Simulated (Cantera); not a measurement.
A closed system holds: 1 mol Si2H6, a varied amount of CO2, 25 mol H2, held at 0.705 Torr.

These are equilibrium values from Cantera (NASA tables, ideal gas, pure condensed phases), not measurements of a reactor. Candidate condensed phases: C, C6H6, C7H8, C8H18, H2O, Si, SiC, SiO2; 123 gas species. The feed counts by its element totals alone. Mutual solubility and eutectic melting of coexisting phases are not modelled. The tables hold silica as quartz up to 1696 K and as liquid above; real silica turns to tridymite and cristobalite and melts near 1996 K. Rates play no part.

Problem. What condenses at these points (T in K, n(CO2) in mol): (1173, 2.4); (1223, 5.4); (1473, 3.1); (1123, 3.1); (1373, 2.4); (1423, 3.1); (1523, 7)?

Solution. 
```json
[
 {"T (K)": "1173", "n(CO2) in mol": "2.4", "condensed phases": "C + SiC + SiO2", "Si condensed (%)": "100.0"},
 {"T (K)": "1223", "n(CO2) in mol": "5.4", "condensed phases": "SiO2", "Si condensed (%)": "100.0"},
 {"T (K)": "1473", "n(CO2) in mol": "3.1", "condensed phases": "SiO2", "Si condensed (%)": "55.0"},
 {"T (K)": "1123", "n(CO2) in mol": "3.1", "condensed phases": "C + SiO2", "Si condensed (%)": "100.0"},
 {"T (K)": "1373", "n(CO2) in mol": "2.4", "condensed phases": "SiC + SiO2", "Si condensed (%)": "85.2"},
 {"T (K)": "1423", "n(CO2) in mol": "3.1", "condensed phases": "SiO2", "Si condensed (%)": "55.0"},
 {"T (K)": "1523", "n(CO2) in mol": "7", "condensed phases": "SiO2", "Si condensed (%)": "99.9"}
]
```
